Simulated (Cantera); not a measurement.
**Equilibrium for carbothermic reduction: SiO2 + CH4 + N2 + C**

Charge: 1 mol SiO2, 1.8 mol CH4, 4.9 mol N2, 1.6 mol C, at 1827 °C and 900 Torr.

Method: chemical equilibrium by Gibbs-energy minimisation in Cantera with the NASA 1993 tables (ideal gas, pure condensed phases). Candidate condensed phases: C, C6H6, C7H8, C8H18, H2O, Si, SiC, SiO2, Si2N2O, Si3N4; 151 gas species. The numbers say what is thermodynamically allowed, not how fast it happens.

```yaml
x(N2): 0.462
x(H2): 0.337
x(CO): 0.188
x(HCN): 0.00846
x(SiO): 0.00218
x(H): 0.00165
x(HNC): 0.000571
x(C2H2 (acetylene)): 0.000486
x(CH4): 4.49e-5
n(C(graphite)): 0.340 mol
n(SiC(s)): 0.977 mol
gas_amount: 10.51 mol
log10 activity of Si(l) (absent): -1.11
```
